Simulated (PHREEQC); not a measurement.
A solution holds 5.4 mmol/kgw ZnCl2, at 25 °C. Closed to the air; pH follows from the charge balance.

Model: ion-association model, wateq4f.dat, run in PHREEQC.

Problem. Give the saturation index SI = log(IAP/K) of Zn(OH)2-e (Zn(OH)2), Zincite(c) (ZnO), Zn(OH)2-a (Zn(OH)2), before anything precipitates. Which could form?

Solution. Zn(OH)2-e -2.65; Zincite(c) -2.29; Zn(OH)2-a -3.60. All of them are undersaturated. (pH 5.67.)

A positive SI says that a solid can form, not how fast.
